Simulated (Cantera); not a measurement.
Predominance diagram of B at 1400 K against the partial pressures of O₂ and N₂ (log10, bar). Cantera with NASA thermochemical tables; ideal gases at 1 bar, condensed phases pure. Candidates: B(s), BN(s), B₂O₃(l). Only these pure phases compete in this equilibrium. 

### Question
Which phase is stable at these pairs, and which metal-bearing vapour leads over it? (-18, -12); (-7.7, -1.3); (-16.3, -5.3); (-2.6, 0); (-8.6, -10.7); (-4.3, -12); (-17.1, -2.7)

### Answer
```csv
log p(O₂),log p(N₂),phase,chief vapour,log p (bar)
-18,-12,B₂O₃(l),B₂O₃,-5.6
-7.7,-1.3,B₂O₃(l),B₂O₃,-5.6
-16.3,-5.3,B₂O₃(l),B₂O₃,-5.6
-2.6,0,B₂O₃(l),B₂O₃,-5.6
-8.6,-10.7,B₂O₃(l),B₂O₃,-5.6
-4.3,-12,B₂O₃(l),B₂O₃,-5.6
-17.1,-2.7,B₂O₃(l),B₂O₃,-5.6
```
